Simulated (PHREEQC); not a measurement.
PHREEQC input (ion-association model, wateq4f.dat):

```
SOLUTION_MASTER_SPECIES
  An  An-  0  An  62.0  # stands for a non-complexing anion
SOLUTION_SPECIES
  An- = An-
    -log_k 0
    -gamma 3.0 0
PHASES
  Fix_H+
    H+ = H+
    -log_k 0
SOLUTION 1
  temp 25
  units mmol/kgw
  pH 7 charge
  Cl 0.00026
  Cd 0.00013
  S(6) 0.019
  Cu(2) 0.019
  Na 1
  An 1
END
SELECTED_OUTPUT 1
  -reset false
  -pH true
  -pe true
  -ionic_strength true
  -water true
  -totals Cd Cl Cu Na S Cu(1) Cu(2) S(-2) S(6)
  -molalities Hfo_wOH Hfo_wOH2+ Hfo_wO- Hfo_sOH Hfo_sOH2+ Hfo_sO- Hfo_sOCu+ Hfo_wOCu+ Hfo_sOCd+ Hfo_wOCd+
    Hfo_wSO4- Hfo_wOHSO4-2
  -saturation_indices Tenorite Brochantite Antlerite Atacamite Cd(OH)2 CdOHCl Halite Mirabilite Chalcanthite
USER_PUNCH 1
  -headings sigma psi
  10 PUNCH EDL("sigma", "Hfo"), EDL("psi", "Hfo")
PRINT
  -reset false
USE solution 1
SURFACE 1
  Hfo_wOH 0.000107865 600 0.048
  Hfo_sOH 2.69663e-06
EQUILIBRIUM_PHASES 1
  Fix_H+ -3 HAn 10
    -force_equality true
  O2(g) -0.68 10
END
# ... the last block is repeated for the other 12 points of pH, with NaOH or the acid as the point needs
```

Selected output (columns that matter, 13 of 13 rows; pH added in front):

```
pH	mu	Cd	Cu	Na	S	si_Tenorite	si_Brochantite	si_Antlerite	si_Atacamite	si_Cd(OH)2	si_CdOHCl	si_Halite	si_Mirabilite	si_Chalcanthite
3	0.0021319	1.3e-07	1.8998e-05	0.001	4.8816e-09	-6.4277	-25.007	-19.15	-14.563	-14.625	-14.102	-11.211	-13.367	-10.604
3.5	0.0014037	1.3e-07	1.8986e-05	0.001	8.3421e-09	-5.4128	-21.677	-16.834	-13.029	-13.609	-13.582	-11.204	-13.088	-10.318
4	0.001172	1.3e-07	1.8886e-05	0.001	2.9937e-08	-4.4094	-18.094	-14.255	-11.521	-12.603	-13.075	-11.2	-12.516	-9.7462
4.5	0.001095	1.2998e-07	1.8212e-05	0.001	1.5198e-07	-3.4232	-14.439	-11.586	-10.048	-11.601	-12.572	-11.199	-11.805	-9.0498
5	0.001064	1.2994e-07	1.6016e-05	0.001	8.1702e-07	-2.4785	-10.928	-9.0198	-8.6581	-10.6	-12.071	-11.199	-11.072	-8.3729
5.5	0.0010425	1.2987e-07	1.0941e-05	0.001	3.1039e-06	-1.6452	-8.0141	-6.9389	-7.4912	-9.6	-11.571	-11.199	-10.491	-7.9586
6	0.0010227	1.2956e-07	4.1104e-06	0.0010001	6.8864e-06	-1.0797	-6.4051	-5.8954	-6.8602	-8.6008	-11.072	-11.198	-10.143	-8.046
6.5	0.0010343	1.2788e-07	1.0691e-06	0.0010177	1.1637e-05	-0.7363	-5.8036	-5.6373	-6.6734	-7.6074	-10.578	-11.191	-9.9009	-8.4749
7	0.001048	1.183e-07	4.3341e-07	0.0010297	1.6247e-05	-0.5082	-5.7467	-5.8085	-6.7173	-6.6422	-10.113	-11.186	-9.7463	-9.1022
7.5	0.0010553	7.3808e-08	3.7289e-07	0.0010359	1.8507e-05	-0.3982	-6.2503	-6.4221	-6.9973	-5.8482	-9.8192	-11.184	-9.6848	-9.9358
8	0.0010577	1.6446e-08	3.8236e-07	0.0010385	1.8942e-05	-0.3619	-7.0954	-7.3034	-7.4249	-5.5026	-9.9736	-11.182	-9.6726	-10.89
8.5	0.0010604	1.9639e-09	3.9413e-07	0.0010416	1.8994e-05	-0.3452	-8.0272	-8.252	-7.8914	-5.4326	-10.404	-11.181	-9.669	-11.872
9	0.0010678	2.171e-10	4.0718e-07	0.0010494	1.8999e-05	-0.3304	-8.968	-9.2076	-8.3618	-5.4117	-10.883	-11.178	-9.6627	-12.857
```

The database's constant for dissolved Cu(OH)2 is higher than later reviews accept. The oxide is taken as insoluble; below pH 4 it would dissolve.
